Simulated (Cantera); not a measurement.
## Dilute partial oxidation

An isothermal, constant-pressure homogeneous reactor starts with C2H4 : O2 : N2 = 0.015 : 0.015 : 1 (molar parts), at 1323 K and 5.00 bar.

Model: GRI-Mech 3.0 (53 species, 325 reactions), integrated in Cantera. GRI-Mech 3.0 was tuned for natural gas; its chemistry of ethylene as a main component is partial and can be far from experiment.

```
t (s)       x C2H4      x O2     x H2    x CH2O   x CH2CO
--------  --------  --------  -------  --------  --------
0.000800   0.00404   0.00284  0.00753  0.000107  0.000724
0.00213    0.00287   0.00143  0.00869   4.36e-5  0.000397
0.00566    0.00201  0.000659  0.00952   1.63e-5  0.000199
0.0150     0.00137  0.000288   0.0101   5.74e-6   8.96e-5
0.0400    0.000906  0.000118   0.0106   1.95e-6   3.32e-5
0.106     0.000612   4.22e-5   0.0109   6.23e-7   9.39e-6
0.283     0.000458   1.17e-5   0.0111   1.67e-7   2.02e-6
0.752     0.000402   1.53e-6   0.0112   2.71e-8   4.29e-7
2.00      0.000398   1.57e-8   0.0114   6.74e-9   2.43e-7
5.32      0.000407    <1e-12   0.0118   6.17e-9   2.24e-7
14.1      0.000421    <1e-12   0.0125   5.58e-9   1.94e-7
37.6      0.000418    <1e-12   0.0131   5.06e-9   1.62e-7
100       0.000391    <1e-12   0.0133   4.73e-9   1.39e-7
```
x: mole fraction; the columns are a selection and need not sum to one.

Equilibrium at this temperature and pressure: C2H4 3.46e-9, O2 <1e-12, H2 0.0282, CH2O 1.85e-9, CH2CO 7.14e-11 (gas phase only).
